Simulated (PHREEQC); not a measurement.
Part of a PHREEQC output (ion-association model, phreeqc.dat) (species under 1e-09 mol/kgw left out):

```
Initial solution 1.

-----------------------------Solution composition------------------------------

	Elements           Molality       Moles

	Ca                2.200e-03   2.200e-03
	Cl                4.400e-03   4.400e-03
	Na                1.680e-01   1.680e-01
	S(6)              8.400e-02   8.400e-02
	Si                2.800e-04   2.800e-04

----------------------------Description of solution----------------------------

                                       pH  =   6.896      Charge balance
                                       pe  =   4.000
    Specific Conductance (µS/cm,  18°C)  = 11272
                        Density (g/cm³)  =   1.00960
                               Volume (L)  =   1.00258
                        Activity of water  =   0.996
                 Ionic strength (mol/kgw)  =   2.255e-01
                       Mass of water (kg)  =   1.000e+00
                 Total alkalinity (eq/kg)  =   2.231e-18
                       Temperature (°C)  =  18.00
                  Electrical balance (eq)  =   0.000e+00
 Percent error, 100*(Cat-|An|)/(Cat+|An|)  =   0.00
                               Iterations  =   6
                                  Total H  = 1.110136e+02
                                  Total O  = 5.584334e+01

----------------------------Distribution of species----------------------------

                                               Log       Log       Log    mole V
   Species          Molality    Activity  Molality  Activity     Gamma  cm³/mol

   H+              1.597e-07   1.269e-07    -6.797    -6.896    -0.100      0.00
   OH-             6.528e-08   4.568e-08    -7.185    -7.340    -0.155     -3.80
   H2O             5.551e+01   9.959e-01     1.744    -0.002     0.000     18.04
Ca            2.200e-03
   Ca+2            1.112e-03   3.503e-04    -2.954    -3.456    -0.502    -17.33
   CaSO4           1.088e-03   1.146e-03    -2.963    -2.941     0.023      7.21
   CaHSO4+         1.169e-09   8.701e-10    -8.932    -9.060    -0.128     (0)
Cl            4.400e-03
   Cl-             4.400e-03   3.121e-03    -2.357    -2.506    -0.149     18.21
Na            1.680e-01
   Na+             1.536e-01   1.144e-01    -0.813    -0.941    -0.128     -1.28
   NaSO4-          1.436e-02   1.064e-02    -1.843    -1.973    -0.130     17.89
S(6)          8.400e-02
   SO4-2           6.855e-02   1.942e-02    -1.164    -1.712    -0.548     15.03
   NaSO4-          1.436e-02   1.064e-02    -1.843    -1.973    -0.130     17.89
   CaSO4           1.088e-03   1.146e-03    -2.963    -2.941     0.023      7.21
   HSO4-           2.775e-07   2.066e-07    -6.557    -6.685    -0.128     40.12
   CaHSO4+         1.169e-09   8.701e-10    -8.932    -9.060    -0.128     (0)
Si            2.800e-04
   H4SiO4          2.796e-04   2.945e-04    -3.553    -3.531     0.023     52.73
   H3SiO4-         3.725e-07   2.652e-07    -6.429    -6.576    -0.148     28.16

------------------------------Saturation indices-------------------------------

  Phase               SI** log IAP   log K(291 K,   1 atm)

  Chalcedony        0.11     -3.53   -3.63  SiO2
  Gypsum           -0.59     -5.17   -4.58  CaSO4:2H2O
  H2(g)           -21.83    -24.91   -3.08  H2
  H2O(g)           -1.69     -0.00    1.69  H2O
  Halite           -5.01     -3.45    1.56  NaCl
  O2(g)           -42.04    -44.87   -2.84  O2
  Quartz            0.56     -3.53   -4.09  SiO2
  SiO2(a)          -0.76     -3.53   -2.77  SiO2

**For a gas, SI = log10(fugacity). Fugacity = pressure * phi / 1 atm.
  For ideal gases, phi = 1.
```

Question: What share of the S does its main species hold, and what mean charge does dissolved S carry?

Answer: SO4-2 holds 82 % of the S; over all its species the charge per S is -1.80.

This is a speciation only: nothing precipitates in the calculation. Examples of supersaturated solids here: Quartz (slow to form), Chalcedony (slow to form). Others may be too. Rows of some solids may be left out of the saturation table. The pe isn't typed and stays at its default of 4, so the indices of metals, sulfur and redox gases mean little. Solids whose constants lack an enthalpy keep their 25 °C log K in the table.
